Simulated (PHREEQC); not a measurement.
Part of a PHREEQC output (ion-association model, wateq4f.dat) (species under 1e-09 mol/kgw left out):

```
Initial solution 1.

-----------------------------Solution composition------------------------------

	Elements           Molality       Moles

	C(4)              4.000e-05   4.000e-05
	Cl                7.212e-02   7.212e-02
	Mg                3.600e-02   3.600e-02
	Na                1.200e-04   1.200e-04

----------------------------Description of solution----------------------------

                                       pH  =   5.432      Charge balance
                                       pe  =   4.000
                        Activity of water  =   0.998
                 Ionic strength (mol/kgw)  =   1.081e-01
                       Mass of water (kg)  =   1.000e+00
                 Total alkalinity (eq/kg)  =   1.389e-17
                       Total CO2 (mol/kg)  =   4.000e-05
                       Temperature (°C)  =   5.20
                  Electrical balance (eq)  =  -4.830e-17
 Percent error, 100*(Cat-|An|)/(Cat+|An|)  =  -0.00
                               Iterations  =   7
                                  Total H  = 1.110124e+02
                                  Total O  = 5.550630e+01

----------------------------Distribution of species----------------------------

                                               Log       Log       Log    mole V
   Species          Molality    Activity  Molality  Activity     Gamma  cm³/mol

   H+              4.471e-06   3.695e-06    -5.350    -5.432    -0.083      0.00
   H2O             5.551e+01   9.982e-01     1.744    -0.001     0.000     18.02
C(4)          4.000e-05
   CO2             3.553e-05   3.643e-05    -4.449    -4.439     0.011     (0)
   HCO3-           3.820e-06   3.013e-06    -5.418    -5.521    -0.103     (0)
   MgHCO3+         6.466e-07   4.975e-07    -6.189    -6.303    -0.114     (0)
Cl            7.212e-02
   Cl-             7.212e-02   5.513e-02    -1.142    -1.259    -0.117     (0)
Mg            3.600e-02
   Mg+2            3.600e-02   1.474e-02    -1.444    -1.831    -0.388     (0)
   MgHCO3+         6.466e-07   4.975e-07    -6.189    -6.303    -0.114     (0)
   MgOH+           2.657e-09   2.130e-09    -8.576    -8.672    -0.096     (0)
Na            1.200e-04
   Na+             1.200e-04   9.407e-05    -3.921    -4.027    -0.106     (0)

------------------------------Saturation indices-------------------------------

  Phase               SI** log IAP   log K(278 K,   1 atm)

  Brucite          -9.22      9.03   18.25  Mg(OH)2
  CO2(g)           -3.24     -4.44   -1.20  CO2
  H2(g)           -18.86    -21.92   -3.06  H2
  H2O(g)           -2.06     -0.00    2.06  H2O
  Halite           -6.82     -5.29    1.53  NaCl
  Magnesite        -4.76    -12.47   -7.71  MgCO3
  Nahcolite        -8.81     -9.55   -0.74  NaHCO3
  Natron          -16.57    -18.70   -2.13  Na2CO3:10H2O
  O2(g)           -52.66    -55.38   -2.72  O2
  Thermonatrite   -18.97    -18.69    0.27  Na2CO3:H2O
  Trona           -28.39    -28.24    0.14  NaHCO3:Na2CO3:2H2O

**For a gas, SI = log10(fugacity). Fugacity = pressure * phi / 1 atm.
  For ideal gases, phi = 1.
```

Task: What share of the C does its main species hold, and what mean charge does dissolved C carry?

Result: CO2 holds 89 % of the C; over all its species the charge per C is -0.08.

Precipitation was switched off in this run. Species that the database lacks are ignored. Constants without temperature data keep their 25 °C values here. Rows of some solids may be left out of the saturation table. The pe isn't typed and stays at its default of 4, so the indices of metals, sulfur and redox gases mean little. Solids whose constants lack an enthalpy keep their 25 °C log K in the table.
